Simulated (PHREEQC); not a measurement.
Part of a PHREEQC output (ion-association model, wateq4f.dat) (species under 1e-09 mol/kgw left out):

```
Initial solution 1.

-----------------------------Solution composition------------------------------

	Elements           Molality       Moles

	Al                2.800e-03   2.800e-03
	C(4)              1.300e-01   1.300e-01
	Na                1.300e-01   1.300e-01
	S(6)              4.200e-03   4.200e-03

----------------------------Description of solution----------------------------

                                       pH  =   7.227      Charge balance
                                       pe  =   4.000
                        Activity of water  =   0.996
                 Ionic strength (mol/kgw)  =   1.282e-01
                       Mass of water (kg)  =   1.000e+00
                 Total alkalinity (eq/kg)  =   1.300e-01
                       Total CO2 (mol/kg)  =   1.300e-01
                       Temperature (°C)  =  25.00
                  Electrical balance (eq)  =  -4.382e-13
 Percent error, 100*(Cat-|An|)/(Cat+|An|)  =  -0.00
                               Iterations  =   9
                                  Total H  = 1.111417e+02
                                  Total O  = 5.591266e+01

----------------------------Distribution of species----------------------------

                                               Log       Log       Log    mole V
   Species          Molality    Activity  Molality  Activity     Gamma  cm³/mol

   OH-             2.264e-07   1.681e-07    -6.645    -6.774    -0.129     (0)
   H+              7.272e-08   5.928e-08    -7.138    -7.227    -0.089      0.00
   H2O             5.551e+01   9.956e-01     1.744    -0.002     0.000     18.07
Al            2.800e-03
   Al(OH)4-        2.703e-03   2.053e-03    -2.568    -2.688    -0.119     (0)
   Al(OH)3         6.297e-05   6.486e-05    -4.201    -4.188     0.013     (0)
   Al(OH)2+        3.390e-05   2.621e-05    -4.470    -4.581    -0.112     (0)
   AlOH+2          5.571e-07   1.992e-07    -6.254    -6.701    -0.447     (0)
   Al+3            7.506e-09   1.194e-09    -8.125    -8.923    -0.798     (0)
   AlSO4+          5.901e-09   4.482e-09    -8.229    -8.348    -0.119     (0)
C(4)          1.300e-01
   HCO3-           1.136e-01   8.787e-02    -0.944    -1.056    -0.112     (0)
   CO2             1.142e-02   1.176e-02    -1.942    -1.929     0.013     (0)
   NaHCO3          4.588e-03   4.726e-03    -2.338    -2.326     0.013     (0)
   CO3-2           1.944e-04   6.951e-05    -3.711    -4.158    -0.447     (0)
   NaCO3-          1.601e-04   1.238e-04    -3.796    -3.907    -0.112     (0)
Na            1.300e-01
   Na+             1.245e-01   9.564e-02    -0.905    -1.019    -0.115     (0)
   NaHCO3          4.588e-03   4.726e-03    -2.338    -2.326     0.013     (0)
   NaSO4-          7.359e-04   5.690e-04    -3.133    -3.245    -0.112     (0)
   NaCO3-          1.601e-04   1.238e-04    -3.796    -3.907    -0.112     (0)
S(6)          4.200e-03
   SO4-2           3.464e-03   1.187e-03    -2.460    -2.926    -0.465     (0)
   NaSO4-          7.359e-04   5.690e-04    -3.133    -3.245    -0.112     (0)
   HSO4-           9.008e-09   6.842e-09    -8.045    -8.165    -0.119     (0)
   AlSO4+          5.901e-09   4.482e-09    -8.229    -8.348    -0.119     (0)

------------------------------Saturation indices-------------------------------

  Phase               SI** log IAP   log K(298 K,   1 atm)

  Al(OH)3(a)        1.95     12.75   10.80  Al(OH)3
  Basaluminite     10.93     33.63   22.70  Al4(OH)10SO4
  Boehmite          4.17     12.75    8.58  AlOOH
  CO2(g)           -0.46     -1.93   -1.47  CO2
  Diaspore          5.88     12.75    6.88  AlOOH
  Gibbsite          4.64     12.75    8.11  Al(OH)3
  H2(g)           -22.45    -25.60   -3.15  H2
  H2O(g)           -1.51     -0.00    1.51  H2O
  Jurbanite        -1.39     -4.62   -3.23  AlOHSO4
  Mirabilite       -3.87     -4.98   -1.11  Na2SO4:10H2O
  Nahcolite        -1.53     -2.08   -0.55  NaHCO3
  Natron           -4.91     -6.22   -1.31  Na2CO3:10H2O
  O2(g)           -38.28    -41.18   -2.89  O2
  Thenardite       -4.79     -4.96   -0.18  Na2SO4
  Thermonatrite    -6.32     -6.20    0.12  Na2CO3:H2O
  Trona            -7.48     -8.28   -0.80  NaHCO3:Na2CO3:2H2O

**For a gas, SI = log10(fugacity). Fugacity = pressure * phi / 1 atm.
  For ideal gases, phi = 1.
```

Q: What share of the Al does its main species hold, and what mean charge does dissolved Al carry?

A: Al(OH)4- holds 97 % of the Al; over all its species the charge per Al is -0.95.

This is a speciation only: nothing precipitates in the calculation. The solution is supersaturated, for example in Basaluminite, Al(OH)3(a), so a real one may precipitate; this is no full list. Rows of some solids may be left out of the saturation table. The pe isn't typed and stays at its default of 4, so the indices of metals, sulfur and redox gases mean little.
